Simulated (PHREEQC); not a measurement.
# City or well water: an equilibrium model

A made-up water analysis in mg/L, 25 °C, pH 7.13, pe 2:

| constituent | mg/L |
|---|---|
| Na | 75.9 |
| K | 0.912 |
| Ca | 89.5 |
| Mg | 24.3 |
| Cl | 240 |
| S(6) as SO4 | 54.3 |
| Alkalinity as HCO3 | 125 |
| Mn(2) | 1.09 |

Valence states are taken as typed.

Model: ion-association model, phreeqc.dat, run in PHREEQC.

Question: Give the saturation index SI = log(IAP/K) of Gypsum (CaSO4:2H2O), Rhodochrosite (MnCO3), before anything precipitates. Which could form?

Answer: Gypsum -1.83; Rhodochrosite +0.20. Supersaturated: Rhodochrosite. (pH 7.13.)

A positive SI says that a solid can form, not how fast.
